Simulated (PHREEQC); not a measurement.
PHREEQC input (Pitzer model, pitzer.dat):

```
SOLUTION 1
  temp 25
  units mol/kgw
  pH 7 charge
  Cl 0.89
  K 0.89
  S(6) 0.11
  Mg 0.11
END
```

Output (species under 1e-12 mol/kgw left out):

```
Initial solution 1.

-----------------------------Solution composition------------------------------

	Elements           Molality       Moles

	Cl                8.900e-01   8.900e-01
	K                 8.900e-01   8.900e-01
	Mg                1.100e-01   1.100e-01
	S(6)              1.100e-01   1.100e-01

----------------------------Description of solution----------------------------

                                       pH  =   6.824      Charge balance
                                       pe  =   4.000
    Specific Conductance (µS/cm,  25°C)  = 89394
                        Density (g/cm³)  =   1.04931
                               Volume (L)  =   1.02885
                        Activity of water  =   0.969
                 Ionic strength (mol/kgw)  =   1.330e+00
                       Mass of water (kg)  =   1.000e+00
                 Total alkalinity (eq/kg)  =   1.524e-15
                       Temperature (°C)  =  25.00
                  Electrical balance (eq)  =  -1.532e-13
 Percent error, 100*(Cat-|An|)/(Cat+|An|)  =  -0.00
                               Iterations  =   9
                         Gamma iterations  =   4
                      Osmotic coefficient  =   0.86321
                         Density of water  =   0.99704
                                  Total H  = 1.110124e+02
                                  Total O  = 5.594622e+01

----------------------------Distribution of species----------------------------

                                                    MacInnes  MacInnes
                                MacInnes       Log       Log       Log    mole V
   Species          Molality    Activity  Molality  Activity     Gamma  cm³/mol

   H+              1.949e-07   1.499e-07    -6.710    -6.824    -0.114      0.00
   OH-             1.202e-07   6.547e-08    -6.920    -7.184    -0.264     -1.60
   H2O             5.551e+01   9.694e-01     1.744    -0.014     0.000     18.07
Cl            8.900e-01
   Cl-             8.900e-01   5.244e-01    -0.051    -0.280    -0.230     19.08
K             8.900e-01
   K+              8.900e-01   5.222e-01    -0.051    -0.282    -0.232     10.01
Mg            1.100e-01
   Mg+2            1.100e-01   2.028e-02    -0.959    -1.693    -0.734    -19.98
   MgOH+           2.471e-07   2.037e-07    -6.607    -6.691    -0.084     (0)
S(6)          1.100e-01
   SO4-2           1.100e-01   6.465e-03    -0.959    -2.189    -1.231     20.01
   HSO4-           1.724e-07   9.231e-08    -6.763    -7.035    -0.271     41.22

------------------------------Saturation indices-------------------------------

  Phase               SI** log IAP   log K(298 K,   1 atm)

  Arcanite         -0.87     -2.75   -1.88  K2SO4
  Bischofite       -6.93     -2.33    4.59  MgCl2:6H2O
  Brucite          -5.18    -16.06  -10.88  Mg(OH)2
  Carnallite       -7.32     -2.90    4.42  KMgCl3:6H2O
  Epsomite         -2.13     -3.98   -1.85  MgSO4:7H2O
  H2O(g)           -1.52     -0.01    1.50  H2O
  Hexahydrite      -2.40     -3.96   -1.57  MgSO4:6H2O
  Kainite          -4.29     -4.49   -0.19  KMgClSO4:3H2O
  Kieserite        -3.63     -3.90   -0.27  MgSO4:H2O
  Leonhardite      -3.05     -3.94   -0.89  MgSO4:4H2O
  Leonite          -2.71     -6.69   -3.98  K2Mg(SO4)2:4H2O
  MgCl2_2H2O      -16.84     -2.28   14.56  MgCl2:2H2O
  MgCl2_4H2O       -9.29     -2.31    6.98  MgCl2:4H2O
  Misenite        -47.72    -58.53  -10.81  K8H6(SO4)7
  Pentahydrite     -2.66     -3.95   -1.28  MgSO4:5H2O
  Schoenite        -2.39     -6.72   -4.33  K2Mg(SO4)2:6H2O
  Sylvite          -1.46     -0.56    0.90  KCl

**For a gas, SI = log10(fugacity). Fugacity = pressure * phi / 1 atm.
  For ideal gases, phi = 1.
```

Precipitation was switched off in this run. Species that the database lacks are ignored. Rows of some solids may be left out of the saturation table. The pe isn't typed and stays at its default of 4, so the indices of metals, sulfur and redox gases mean little.
